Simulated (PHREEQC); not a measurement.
Part of a PHREEQC output (ion-association model, phreeqc.dat) (species under 1e-09 mol/kgw left out):

```
Initial solution 1.

-----------------------------Solution composition------------------------------

	Elements           Molality       Moles

	C(4)              3.897e-03   3.897e-03  Equilibrium with CO2(g)
	K                 1.090e-02   1.090e-02
	N(5)              1.090e-02   1.090e-02
	S(6)              4.000e-03   4.000e-03

----------------------------Description of solution----------------------------

                                       pH  =   2.208      Charge balance
                                       pe  =   4.000
    Specific Conductance (µS/cm,  20°C)  = 3617
                        Density (g/cm³)  =   0.99924
                               Volume (L)  =   1.00243
                        Activity of water  =   0.999
                 Ionic strength (mol/kgw)  =   2.061e-02
                       Mass of water (kg)  =   1.000e+00
                 Total alkalinity (eq/kg)  =  -8.000e-03
                       Total CO2 (mol/kg)  =   3.897e-03
                       Temperature (°C)  =  20.00
                  Electrical balance (eq)  =   8.473e-12
 Percent error, 100*(Cat-|An|)/(Cat+|An|)  =   0.00
                               Iterations  =  10
                                  Total H  = 1.110204e+02
                                  Total O  = 5.556271e+01

----------------------------Distribution of species----------------------------

                                               Log       Log       Log    mole V
   Species          Molality    Activity  Molality  Activity     Gamma  cm³/mol

   H+              6.969e-03   6.197e-03    -2.157    -2.208    -0.051      0.00
   H2O             5.551e+01   9.994e-01     1.744    -0.000     0.000     18.05
C(4)          3.897e-03
   CO2             3.896e-03   3.914e-03    -2.409    -2.407     0.002     34.19
   HCO3-           2.994e-07   2.620e-07    -6.524    -6.582    -0.058     24.43
   (CO2)2          2.362e-07   2.373e-07    -6.627    -6.625     0.002     68.37
K             1.090e-02
   K+              1.079e-02   9.350e-03    -1.967    -2.029    -0.062      8.93
   KSO4-           1.139e-04   9.968e-05    -3.943    -4.001    -0.058     34.06
N(5)          1.090e-02
   NO3-            1.090e-02   9.415e-03    -1.963    -2.026    -0.064     29.08
S(6)          4.000e-03
   SO4-2           2.855e-03   1.658e-03    -2.544    -2.780    -0.236     14.20
   HSO4-           1.032e-03   8.977e-04    -2.987    -3.047    -0.060     40.01
   KSO4-           1.139e-04   9.968e-05    -3.943    -4.001    -0.058     34.06

------------------------------Saturation indices-------------------------------

  Phase               SI** log IAP   log K(293 K,   1 atm)

  CO2(g)           -1.00     -2.41   -1.41  CO2	 Pressure   0.1 atm, phi 0.999
  H2(g)           -12.46    -15.54   -3.09  H2
  H2O(g)           -1.63     -0.00    1.63  H2O
  O2(g)           -60.08    -62.93   -2.85  O2

**For a gas, SI = log10(fugacity). Fugacity = pressure * phi / 1 atm.
  For ideal gases, phi = 1.
```

What share of the K does its main species hold, and what mean charge does dissolved K carry?

K+ holds 99 % of the K; over all its species the charge per K is 0.98.

This is a speciation only: nothing precipitates in the calculation. Rows of some solids may be left out of the saturation table. The pe isn't typed and stays at its default of 4, so the indices of metals, sulfur and redox gases mean little.
